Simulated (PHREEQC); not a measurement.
Part of a PHREEQC output (ion-association model, wateq4f.dat) (species under 1e-09 mol/kgw left out):

```
Initial solution 1.

-----------------------------Solution composition------------------------------

	Elements           Molality       Moles

	K                 3.405e-01   3.405e-01
	P                 4.600e-04   4.600e-04
	S(6)              2.250e-01   2.250e-01

----------------------------Description of solution----------------------------

                                       pH  =   1.616      Charge balance
                                       pe  =   4.000
                        Activity of water  =   0.991
                 Ionic strength (mol/kgw)  =   4.313e-01
                       Mass of water (kg)  =   1.000e+00
                 Total alkalinity (eq/kg)  =  -1.100e-01
                       Temperature (°C)  =  25.00
                  Electrical balance (eq)  =   5.349e-10
 Percent error, 100*(Cat-|An|)/(Cat+|An|)  =   0.00
                               Iterations  =  10
                                  Total H  = 1.111234e+02
                                  Total O  = 5.640806e+01

----------------------------Distribution of species----------------------------

                                               Log       Log       Log    mole V
   Species          Molality    Activity  Molality  Activity     Gamma  cm³/mol

   H+              3.148e-02   2.422e-02    -1.502    -1.616    -0.114      0.00
   H2O             5.551e+01   9.906e-01     1.744    -0.004     0.000     18.07
K             3.405e-01
   K+              2.967e-01   1.941e-01    -0.528    -0.712    -0.184     (0)
   KSO4-           4.373e-02   3.062e-02    -1.359    -1.514    -0.155     (0)
P             4.600e-04
   H3PO4           3.189e-04   3.522e-04    -3.496    -3.453     0.043     (0)
   H2PO4-          1.411e-04   9.878e-05    -3.851    -4.005    -0.155     (0)
   HPO4-2          1.117e-09   2.532e-10    -8.952    -9.596    -0.645     (0)
S(6)          2.250e-01
   SO4-2           1.031e-01   2.246e-02    -0.987    -1.649    -0.662     (0)
   HSO4-           7.820e-02   5.288e-02    -1.107    -1.277    -0.170     (0)
   KSO4-           4.373e-02   3.062e-02    -1.359    -1.514    -0.155     (0)

------------------------------Saturation indices-------------------------------

  Phase               SI** log IAP   log K(298 K,   1 atm)

  H2(g)           -11.23    -14.38   -3.15  H2
  H2O(g)           -1.51     -0.00    1.51  H2O
  O2(g)           -60.73    -63.62   -2.89  O2

**For a gas, SI = log10(fugacity). Fugacity = pressure * phi / 1 atm.
  For ideal gases, phi = 1.
```

Question: What share of the P does its main species hold, and what mean charge does dissolved P carry?

Answer: H3PO4 holds 69 % of the P; over all its species the charge per P is -0.31.

No solid was allowed to form. H3PO4, which wateq4f.dat lacks, is added to it with the constant of phreeqc.dat. Rows of some solids may be left out of the saturation table. The pe isn't typed and stays at its default of 4, so the indices of metals, sulfur and redox gases mean little.
